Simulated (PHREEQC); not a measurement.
PHREEQC input (Pitzer model, pitzer.dat):

```
SOLUTION 1
  temp 25
  units mol/kgw
  pH 7 charge
  Cl 0.32
  Ca 0.16
  S(6) 0.00049
  Mg 0.00049
END
```

Output:

```
Initial solution 1.

-----------------------------Solution composition------------------------------

	Elements           Molality       Moles

	Ca                1.600e-01   1.600e-01
	Cl                3.200e-01   3.200e-01
	Mg                4.900e-04   4.900e-04
	S(6)              4.900e-04   4.900e-04

----------------------------Description of solution----------------------------

                                       pH  =   6.854      Charge balance
                                       pe  =   4.000
    Specific Conductance (µS/cm,  25°C)  = 27217
                        Density (g/cm³)  =   1.01150
                               Volume (L)  =   1.00624
                        Activity of water  =   0.993
                 Ionic strength (mol/kgw)  =   4.820e-01
                       Mass of water (kg)  =   1.000e+00
                 Total alkalinity (eq/kg)  =   3.819e-17
                       Temperature (°C)  =  25.00
                  Electrical balance (eq)  =   1.113e-13
 Percent error, 100*(Cat-|An|)/(Cat+|An|)  =   0.00
                               Iterations  =   8
                         Gamma iterations  =   4
                      Osmotic coefficient  =   0.85668
                         Density of water  =   0.99704
                                  Total H  = 1.110124e+02
                                  Total O  = 5.550818e+01

----------------------------Distribution of species----------------------------

                                                    MacInnes  MacInnes
                                MacInnes       Log       Log       Log    mole V
   Species          Molality    Activity  Molality  Activity     Gamma  cm³/mol

   H+              1.791e-07   1.400e-07    -6.747    -6.854    -0.107      0.00
   OH-             1.781e-07   7.177e-08    -6.749    -7.144    -0.395     -2.96
   H2O             5.551e+01   9.926e-01     1.744    -0.003     0.000     18.07
Ca            1.600e-01
   Ca+2            1.600e-01   4.236e-02    -0.796    -1.373    -0.577    -16.86
Cl            3.200e-01
   Cl-             3.200e-01   2.086e-01    -0.495    -0.681    -0.186     18.68
Mg            4.900e-04
   Mg+2            4.900e-04   1.372e-04    -3.310    -3.863    -0.553    -20.58
   MgOH+           1.647e-09   1.510e-09    -8.783    -8.821    -0.038     (0)
S(6)          4.900e-04
   SO4-2           4.900e-04   3.431e-05    -3.310    -4.465    -1.155     17.73
   HSO4-           6.368e-10   4.576e-10    -9.196    -9.340    -0.144     40.86

------------------------------Saturation indices-------------------------------

  Phase               SI** log IAP   log K(298 K,   1 atm)

  Bischofite       -9.84     -5.24    4.59  MgCl2:6H2O
  Brucite          -7.27    -18.15  -10.88  Mg(OH)2
  Epsomite         -6.50     -8.35   -1.85  MgSO4:7H2O
  Gypsum           -1.24     -5.84   -4.60  CaSO4:2H2O
  H2O(g)           -1.51     -0.00    1.50  H2O
  Hexahydrite      -6.78     -8.35   -1.57  MgSO4:6H2O
  Kieserite        -8.06     -8.33   -0.27  MgSO4:H2O
  Leonhardite      -7.45     -8.34   -0.89  MgSO4:4H2O
  MgCl2_2H2O      -19.79     -5.23   14.56  MgCl2:2H2O
  MgCl2_4H2O      -12.21     -5.24    6.98  MgCl2:4H2O
  Pentahydrite     -7.06     -8.34   -1.28  MgSO4:5H2O
  Portlandite     -10.47    -15.66   -5.19  Ca(OH)2

**For a gas, SI = log10(fugacity). Fugacity = pressure * phi / 1 atm.
  For ideal gases, phi = 1.
```

Precipitation was switched off in this run. Rows of some solids may be left out of the saturation table. The pe isn't typed and stays at its default of 4, so the indices of metals, sulfur and redox gases mean little.
